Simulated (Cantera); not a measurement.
## Premixed flame

A freely propagating, adiabatic, planar premixed flame of C2H6 : O2 : N2 = 1 : 2.92 : 11.1 (molar parts), unburnt at 350 K and 1.20 bar; mixture-averaged transport, grid criteria slope 0.08 and curve 0.16, no radiation.

Model: GRI-Mech 3.0 (53 species, 325 reactions), integrated in Cantera. Burning velocities carry a grid error of a few per cent, more on coarse grids.

```csv
z (mm),T (K),u (m/s),x C2H6,x O2,x H,x CO2,x HCO,x N2O
-0.924,350,0.502,0.0665,0.194,<1e-8,1.61e-7,<1e-8,<1e-8
-0.616,352,0.506,0.0663,0.194,<1e-8,3.27e-6,<1e-8,<1e-8
-0.462,361,0.521,0.0660,0.192,<1e-8,2.72e-5,<1e-8,<1e-8
-0.308,442,0.645,0.0640,0.185,<1e-8,0.000446,<1e-8,<1e-8
-0.154,933,1.40,0.0441,0.140,2.17e-5,0.00600,4.37e-7,<1e-8
-0.0770,1378,2.13,0.0187,0.0941,0.000370,0.0146,1.60e-5,1.96e-8
0,1769,2.78,0.00122,0.0464,0.00312,0.0280,6.06e-5,3.61e-8
0.0770,1938,3.05,4.44e-6,0.0194,0.00708,0.0425,2.09e-5,4.89e-8
0.154,1986,3.11,<1e-8,0.00959,0.00906,0.0537,2.19e-6,5.26e-8
0.308,2024,3.15,<1e-8,0.00502,0.00936,0.0641,1.67e-7,4.79e-8
0.616,2066,3.21,<1e-8,0.00343,0.00789,0.0684,1.21e-7,4.18e-8
1.23,2114,3.27,<1e-8,0.00221,0.00577,0.0696,8.52e-8,3.60e-8
2.46,2156,3.33,<1e-8,0.00115,0.00379,0.0705,5.44e-8,2.89e-8
```
x: mole fraction of selected species; z is measured from the peak of heat release.

The laminar burning velocity is 50.1 cm/s. The thermal thickness comes out as 0.308 mm. The peak x(H) is 0.00951. The peak x(HCO) is 6.06e-5 and the grid points is 149.
